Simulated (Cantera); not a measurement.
**Stirred combustor or abatement burner**

A perfectly stirred reactor is fed with C2H6 : O2 : N2 = 1 : 6.14 : 23.1 (molar parts), at 500000 Pa; it is adiabatic with a 750 K inlet, and is followed from long to short residence time, starting on the burning branch (τ in s: 0.32, 0.11, 0.035, 0.011, 0.0038, 0.0012, 0.00041, 0.00013, 4.4e-05, 1.5e-05).

Detailed kinetics in Cantera: GRI-Mech 3.0 (53 species, 325 reactions).

| τ (s) | T (K) | x C2H6 | x O2 | x CH4 | x CH3 | x C2H |
|---|---|---|---|---|---|---|
| 0.32 | 1998 | 6.24e-8 | 0.0852 | 3.73e-8 | 8.35e-8 | 2.40e-10 |
| 0.11 | 1999 | 1.75e-7 | 0.0855 | 9.71e-8 | 2.27e-7 | 6.76e-10 |
| 0.035 | 1998 | 5.10e-7 | 0.0856 | 2.31e-7 | 5.96e-7 | 1.96e-9 |
| 0.011 | 1994 | 1.38e-6 | 0.0856 | 4.26e-7 | 1.34e-6 | 5.17e-9 |
| 0.0038 | 1986 | 3.20e-6 | 0.0858 | 6.35e-7 | 2.54e-6 | 1.11e-8 |
| 0.0012 | 1971 | 7.52e-6 | 0.0861 | 1.02e-6 | 5.17e-6 | 2.15e-8 |
| 0.00041 | 1945 | 1.66e-5 | 0.0870 | 2.00e-6 | 1.11e-5 | 3.39e-8 |
| 0.00013 | 1894 | 4.18e-5 | 0.0892 | 5.85e-6 | 2.86e-5 | 4.62e-8 |
| 4.4e-5 | 1801 | 0.000130 | 0.0951 | 2.89e-5 | 8.65e-5 | 5.50e-8 |
| 1.5e-5 | 750 | 0.0331 | 0.203 | <1e-12 | <1e-12 | <1e-12 |
x: mole fraction; the columns are a selection and need not sum to one.
